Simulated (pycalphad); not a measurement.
Source of the numbers: pycalphad with the COST 507 light-alloy database (1999); pressure 1 atm. These are 1990s assessments: newer ones move some temperatures and phases. Amounts are mole fractions of atoms.

Q: Give the equilibrium state of Hf-5.457B (wt.%) at 2652 °C.

A: 
```
T = 2925.00 K, P = 101325 Pa, N = 1 mol of atoms
G = -254092 J/mol, H = 35169 J/mol, S = 98.89 J/(mol K)  (SER reference)
chemical potentials (J/mol): Hf -279319, B -227623
phase             fraction      x(Hf)       x(B)
LIQUID              0.5728     0.6453     0.3547
B2M                 0.4272     0.3333     0.6667
```

Q: Give the equilibrium state of Hf-5.457B (wt.%) at 927 °C.

A: BM, fraction 0.976, with 5.7 B wt.%; HCP_A3, fraction 0.024, with <0.01 B wt.%.

Database names, with the compositions (at.%) that they take in these runs: B2M: B 67 Hf 33; BM: Hf 50 B 50. HCP_A3 is hcp.
